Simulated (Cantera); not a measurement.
# Dilute partial oxidation

A perfectly stirred reactor is fed with C₂H₄ : O₂ : N₂ = 0.0081 : 0.0087 : 1 (molar parts), equivalence ratio 2.8, at 6.80 bar; it is held at 998 K, and followed from long to short residence time.

Cantera simulation using GRI-Mech 3.0 (53 species, 325 reactions); the numbers are that mechanism's predictions, not measurements. GRI-Mech 3.0 was tuned for natural gas; its chemistry of ethylene as a main component is partial and can be far from experiment.

| τ (s) | x C₂H₄ | x O₂ | x CH₂O | x NO₂ | x CO₂ | x OH | x CO |
|---|---|---|---|---|---|---|---|
| 0.48 | 0.00290 | 0.000533 | 0.000116 | 1.66e-12 | 0.00158 | 1.46e-8 | 0.00691 |
| 0.20 | 0.00315 | 0.000803 | 0.000153 | 2.84e-12 | 0.00133 | 3.39e-8 | 0.00673 |
| 0.087 | 0.00343 | 0.00117 | 0.000190 | 4.73e-12 | 0.00110 | 7.30e-8 | 0.00644 |
| 0.037 | 0.00379 | 0.00172 | 0.000226 | 7.49e-12 | 0.000862 | 1.54e-7 | 0.00596 |
| 0.016 | 0.00429 | 0.00252 | 0.000255 | 1.01e-11 | 0.000622 | 3.01e-7 | 0.00523 |
| 0.0067 | 0.00511 | 0.00390 | 0.000272 | 9.34e-12 | 0.000342 | 5.16e-7 | 0.00393 |
| 0.0029 | 0.00638 | 0.00606 | 0.000251 | 3.47e-12 | 9.02e-5 | 5.76e-7 | 0.00193 |
| 0.0012 | 0.00767 | 0.00811 | 0.000110 | <1e-12 | 2.69e-6 | 2.27e-7 | 0.000244 |
| 0.00052 | 0.00797 | 0.00856 | <1e-12 | <1e-12 | <1e-12 | <1e-12 | <1e-12 |
| 0.00022 | 0.00797 | 0.00856 | <1e-12 | <1e-12 | <1e-12 | <1e-12 | <1e-12 |
x: mole fraction; the columns are a selection and need not sum to one.
